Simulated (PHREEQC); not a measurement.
PHREEQC input (ion-association model, phreeqc.dat):

```
SOLUTION_MASTER_SPECIES
  Tma  Tma+  0  Tma  74.145  # tetramethylammonium, taken as a free cation
SOLUTION_SPECIES
  Tma+ = Tma+
    -log_k 0
    -gamma 4.0 0
SOLUTION 1
  temp 25
  units mol/kgw
  pH 7 charge
  Tma 0.036
  S(6) 0.18
  K 0.36
  B 0.0001
END
```

Output:

```
Initial solution 1.

-----------------------------Solution composition------------------------------

	Elements           Molality       Moles

	B                 1.000e-04   1.000e-04
	K                 3.600e-01   3.600e-01
	S(6)              1.800e-01   1.800e-01
	Tma               3.600e-02   3.600e-02

----------------------------Description of solution----------------------------

                                       pH  =  12.359      Charge balance
                                       pe  =   4.000
    Specific Conductance (µS/cm,  25°C)  = 32796
                        Density (g/cm³)  =   1.02463
                               Volume (L)  =   1.00979
                        Activity of water  =   0.991
                 Ionic strength (mol/kgw)  =   4.690e-01
                       Mass of water (kg)  =   1.000e+00
                 Total alkalinity (eq/kg)  =   3.600e-02
                       Temperature (°C)  =  25.00
                  Electrical balance (eq)  =  -3.469e-17
 Percent error, 100*(Cat-|An|)/(Cat+|An|)  =  -0.00
                               Iterations  =   9
                                  Total H  = 1.110485e+02
                                  Total O  = 5.626242e+01

----------------------------Distribution of species----------------------------

                                               Log       Log       Log    mole V
   Species          Molality    Activity  Molality  Activity     Gamma  cm³/mol

   OH-             3.590e-02   2.289e-02    -1.445    -1.640    -0.195     -2.98
   H+              5.714e-13   4.380e-13   -12.243   -12.359    -0.115      0.00
   H2O             5.551e+01   9.905e-01     1.744    -0.004     0.000     18.07
B             1.000e-04
   H2BO3-          9.995e-05   7.315e-05    -4.000    -4.136    -0.136     (0)
   H3BO3           4.998e-08   5.568e-08    -7.301    -7.254     0.047     39.23
H(0)          2.438e-36
   H2              1.219e-36   1.358e-36   -35.914   -35.867     0.047     28.61
K             3.600e-01
   K+              3.065e-01   1.986e-01    -0.514    -0.702    -0.188      9.54
   KSO4-           5.349e-02   3.721e-02    -1.272    -1.429    -0.158     34.72
O(0)          3.982e-21
   O2              1.991e-21   2.218e-21   -20.701   -20.654     0.047     30.40
S(6)          1.800e-01
   SO4-2           1.265e-01   2.666e-02    -0.898    -1.574    -0.676     16.98
   KSO4-           5.349e-02   3.721e-02    -1.272    -1.429    -0.158     34.72
   HSO4-           1.551e-12   1.135e-12   -11.809   -11.945    -0.136     40.85
Tma           3.600e-02
   Tma+            3.600e-02   2.358e-02    -1.444    -1.628    -0.184     (0)

------------------------------Saturation indices-------------------------------

  Phase               SI** log IAP   log K(298 K,   1 atm)

  H2(g)           -32.77    -35.87   -3.10  H2
  H2O(g)           -1.51     -0.00    1.50  H2O
  O2(g)           -17.76    -20.65   -2.89  O2

**For a gas, SI = log10(fugacity). Fugacity = pressure * phi / 1 atm.
  For ideal gases, phi = 1.
```

Precipitation was switched off in this run. (CH3)4N+ isn't in the database: it is added as a free cation with an ion size of 4 Å. Rows of some solids may be left out of the saturation table. The pe isn't typed and stays at its default of 4, so the indices of metals, sulfur and redox gases mean little. The printed conductance leaves out ions that have no diffusion coefficient in the database.
